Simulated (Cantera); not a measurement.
Input (Python, Cantera) and output of one run.

```python
import numpy as np
import cantera as ct

gas_names = """
    C CCL CCL2 CCL3 CCL4 CH CHCL CHCL3 CH2 CH2CL2 CH3 CH3CL CH4 C2 C2CL2 C2CL4 C2CL6 C2H C2HCL
    C2H2,acetylene C2H2,vinylidene C2H3,vinyl C2H4 C2H5 C2H6 C3 C3H3,propargyl C3H4,allene C3H4,propyne
    C3H4,cyclo- C3H5,allyl C3H6,propylene C3H6,cyclo- C3H7,n-propyl C3H7,i-propyl C3H8 C4 C4H2
    C4H4,1,3-cyclo- C4H6,butadiene C4H6,2-butyne C4H6,cyclo- C4H8,1-butene C4H8,cis2-buten
    C4H8,tr2-butene C4H8,isobutene C4H8,cyclo- C4H9,n-butyl C4H9,i-butyl C4H9,s-butyl C4H9,t-butyl
    C4H10,isobutane C4H10,n-butane C5 C5H6,1,3cyclo- C5H8,cyclo- C5H10,1-pentene C5H10,cyclo-
    C5H11,pentyl C5H11,t-pentyl C5H12,n-pentane C5H12,i-pentane CH3C(CH3)2CH3 C6H2 C6H5,phenyl C6H6
    C6H10,cyclo- C6H12,1-hexene C6H12,cyclo- C6H13,n-hexyl C7H7,benzyl C7H8 C7H14,1-heptene
    C7H15,n-heptyl C7H16,n-heptane C8H8,styrene C8H10,ethylbenz C8H16,1-octene C8H17,n-octyl
    C8H18,isooctane C8H18,n-octane C9H19,n-nonyl C10H8,naphthale C10H21,n-decyl C12H9,o-bipheny
    C12H10,bipheny CL CL2 H HCL H2 Si SiC SiC2 SiC4H12 SiCL SiCL2 SiCL3 SiCL4 SiH SiHCL3 SiH2 SiH2CL2
    SiH3 SiH3CL SiH4 Si2 Si2C Si3
""".split()
cond_names = """
    C(gr) C6H6(L) C7H8(L) C8H18(L),n-octa Si(cr) Si(L) SiC(b)
""".split()


def load(file, names, dense=False):
    # The tables refer to 1 bar. Condensed volumes are neglected.
    table = {s.name: s for s in ct.Species.list_from_file(file)}
    out = []
    for n in names:
        d = dict(table[n].input_data)
        d["thermo"] = dict(d["thermo"], **{"reference-pressure": 1e5})
        if dense:
            d["equation-of-state"] = {"model": "constant-volume", "density": "1e6 g/cm^3"}
        out.append(ct.Species.from_dict(d))
    return out


gas = ct.Solution(thermo="ideal-gas", species=load("nasa_gas.yaml", gas_names))
cond = {s.name: ct.Solution(thermo="fixed-stoichiometry", species=[s], name=s.name)
        for s in load("nasa_condensed.yaml", cond_names, dense=True)}
atoms = {
    'CH3SiCl3': {'C': 1, 'H': 3, 'Si': 1, 'CL': 3},
    'C3H8': {'C': 3, 'H': 8},
    'H2': {'H': 2},
}
top_T = {'C(gr)': 4500, 'SiC(b)': 3050}  # K; cautious upper limits of use, not melting points


def equilibrate(T, P, feed):
    n = {}
    for name, mol in feed.items():
        for a, k in atoms[name].items():
            n[a] = n.get(a, 0.0) + k * mol
    gas.TPX = T, P, n
    mass = sum(n.values()) * gas.mean_molecular_weight
    gas.equilibrate("TP")
    valid = [c for c in cond.values() if c.min_temp <= T <= top_T.get(c.name, c.max_temp)]
    mix = ct.Mixture([(gas, mass / gas.mean_molecular_weight)] + [(c, 0.0) for c in valid])
    mix.T, mix.P = T, P
    mix.equilibrate("TP", solver="vcs", rtol=1e-11, max_steps=5000)
    return mix


results = []
feed = {'CH3SiCl3': 1, 'C3H8': 0.37, 'H2': 110}  # mol
P = 23000  # Pa
for T in [1248, 1398, 1548, 1698, 1848, 1998, 2148, 2298]:
    mix = equilibrate(T, P, feed)
    results.append((T, P, feed, dict(zip(mix.species_names, mix.species_moles))))
    x = sorted(zip(gas.X, gas.species_names), reverse=True)
    print(f"T = {T:g} K  P = {P:g} Pa  gas = {mix.phase_moles(0):.4g} mol")
    print("   x: " + "  ".join(f"{s} {v:.3e}" for v, s in x if v > 0.001))
    print("   condensed (mol): " + ("  ".join(f"{mix.phase(i).name} {mix.phase_moles(i):.4g}"
          for i in range(1, mix.n_phases) if mix.phase_moles(i) > 1e-12) or "none"))
```

Output:

```
T = 1248 K  P = 23000 Pa  gas = 114.2 mol
   x: H2 9.713e-01  HCL 2.625e-02  CH4 2.419e-03
   condensed (mol): C(gr) 0.8346  SiC(b) 0.999
T = 1398 K  P = 23000 Pa  gas = 114.4 mol
   x: H2 9.728e-01  HCL 2.621e-02
   condensed (mol): C(gr) 1.002  SiC(b) 0.9987
T = 1548 K  P = 23000 Pa  gas = 114.4 mol
   x: H2 9.733e-01  HCL 2.617e-02
   condensed (mol): C(gr) 1.058  SiC(b) 0.9976
T = 1698 K  P = 23000 Pa  gas = 114.5 mol
   x: H2 9.732e-01  HCL 2.613e-02
   condensed (mol): C(gr) 1.07  SiC(b) 0.9957
T = 1848 K  P = 23000 Pa  gas = 114.5 mol
   x: H2 9.724e-01  HCL 2.605e-02  H 1.090e-03
   condensed (mol): C(gr) 1.043  SiC(b) 0.9927
T = 1998 K  P = 23000 Pa  gas = 114.7 mol
   x: H2 9.698e-01  HCL 2.591e-02  H 3.294e-03
   condensed (mol): C(gr) 0.9427  SiC(b) 0.9869
T = 2148 K  P = 23000 Pa  gas = 115 mol
   x: H2 9.634e-01  HCL 2.565e-02  H 8.530e-03  C2H2,acetylene 1.845e-03
   condensed (mol): C(gr) 0.7069  SiC(b) 0.967
T = 2298 K  P = 23000 Pa  gas = 115.7 mol
   x: H2 9.498e-01  HCL 2.516e-02  H 1.946e-02  C2H2,acetylene 4.064e-03
   condensed (mol): C(gr) 0.2645  SiC(b) 0.8693
```

Cantera equilibrium calculation (NASA polynomials, part measured and part estimated; ideal gas, pure solids and liquids). The feed counts by its element totals alone. The tables' values for SiCl are old estimates; treat these amounts as uncertain. Gases not in the tables: Si2H6 and higher silanes.
